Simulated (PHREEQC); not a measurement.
PHREEQC input (ion-association model, phreeqc.dat):

```
SOLUTION 1
  temp 24
  units mol/kgw
  pH 7 charge
  Br 0.085
  N(-3) 0.085
END
```

Output (species under 1e-12 mol/kgw left out):

```
Initial solution 1.

-----------------------------Solution composition------------------------------

	Elements           Molality       Moles

	Br                8.500e-02   8.500e-02
	N(-3)             8.500e-02   8.500e-02

----------------------------Description of solution----------------------------

                                       pH  =   5.277      Charge balance
                                       pe  =   4.000
    Specific Conductance (µS/cm,  24°C)  = 10496
                        Density (g/cm³)  =   1.00196
                               Volume (L)  =   1.00636
                        Activity of water  =   0.997
                 Ionic strength (mol/kgw)  =   8.500e-02
                       Mass of water (kg)  =   1.000e+00
                 Total alkalinity (eq/kg)  =  -2.475e-18
                       Temperature (°C)  =  24.00
                  Electrical balance (eq)  =   1.039e-16
 Percent error, 100*(Cat-|An|)/(Cat+|An|)  =   0.00
                               Iterations  =   7
                                  Total H  = 1.113524e+02
                                  Total O  = 5.550622e+01

----------------------------Distribution of species----------------------------

                                               Log       Log       Log    mole V
   Species          Molality    Activity  Molality  Activity     Gamma  cm³/mol

   H+              6.353e-06   5.288e-06    -5.197    -5.277    -0.080      0.00
   OH-             2.284e-09   1.768e-09    -8.641    -8.753    -0.111     -3.81
   H2O             5.551e+01   9.971e-01     1.744    -0.001     0.000     18.06
Br            8.500e-02
   Br-             8.500e-02   6.518e-02    -1.071    -1.186    -0.115     24.75
N(-3)         8.500e-02
   NH4+            8.499e-02   6.451e-02    -1.071    -1.190    -0.120     18.13
   NH3             6.351e-06   6.477e-06    -5.197    -5.189     0.009     24.38

------------------------------Saturation indices-------------------------------

  Phase               SI** log IAP   log K(297 K,   1 atm)

  H2(g)           -18.60    -21.70   -3.10  H2
  H2O(g)           -1.53     -0.00    1.53  H2O
  NH3(g)           -7.01     -5.19    1.82  NH3
  O2(g)           -46.42    -49.31   -2.89  O2

**For a gas, SI = log10(fugacity). Fugacity = pressure * phi / 1 atm.
  For ideal gases, phi = 1.
```

Precipitation was switched off in this run. Rows of some solids may be left out of the saturation table. The pe isn't typed and stays at its default of 4, so the indices of metals, sulfur and redox gases mean little.
